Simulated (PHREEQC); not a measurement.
PHREEQC input (ion-association model, phreeqc.dat):

```
SOLUTION 1
  temp 20
  units mol/kgw
  pH 7 charge
  F 0.2863
  K 0.0013
END
```

Output (species under 1e-12 mol/kgw left out):

```
Initial solution 1.

-----------------------------Solution composition------------------------------

	Elements           Molality       Moles

	F                 2.863e-01   2.863e-01
	K                 1.300e-03   1.300e-03

----------------------------Description of solution----------------------------

                                       pH  =   1.730      Charge balance
                                       pe  =   4.000
    Specific Conductance (µS/cm,  20°C)  = 6501
                        Density (g/cm³)  =   1.00064
                               Volume (L)  =   1.00514
                        Activity of water  =   0.995
                 Ionic strength (mol/kgw)  =   2.232e-02
                       Mass of water (kg)  =   1.000e+00
                 Total alkalinity (eq/kg)  =  -2.850e-01
                       Temperature (°C)  =  20.00
                  Electrical balance (eq)  =  -1.464e-13
 Percent error, 100*(Cat-|An|)/(Cat+|An|)  =  -0.00
                               Iterations  =   9
                                  Total H  = 1.112974e+02
                                  Total O  = 5.550622e+01

----------------------------Distribution of species----------------------------

                                               Log       Log       Log    mole V
   Species          Molality    Activity  Molality  Activity     Gamma  cm³/mol

   H+              2.102e-02   1.863e-02    -1.677    -1.730    -0.052      0.00
   H2O             5.551e+01   9.949e-01     1.744    -0.002     0.000     18.05
F             2.863e-01
   HF              2.532e-01   2.545e-01    -0.597    -0.594     0.002     12.26
   F-              1.155e-02   9.959e-03    -1.937    -2.002    -0.065     -1.28
   HF2-            1.077e-02   9.326e-03    -1.968    -2.030    -0.062     21.92
K             1.300e-03
   K+              1.300e-03   1.121e-03    -2.886    -2.950    -0.064      8.93

------------------------------Saturation indices-------------------------------

  Phase               SI** log IAP   log K(293 K,   1 atm)

  H2(g)           -11.50    -14.59   -3.09  H2
  H2O(g)           -1.64     -0.00    1.63  H2O
  O2(g)           -62.00    -64.85   -2.85  O2

**For a gas, SI = log10(fugacity). Fugacity = pressure * phi / 1 atm.
  For ideal gases, phi = 1.
```

This is a speciation only: nothing precipitates in the calculation. Species that the database lacks are ignored. Rows of some solids may be left out of the saturation table. The pe isn't typed and stays at its default of 4, so the indices of metals, sulfur and redox gases mean little. The printed conductance leaves out ions that have no diffusion coefficient in the database.
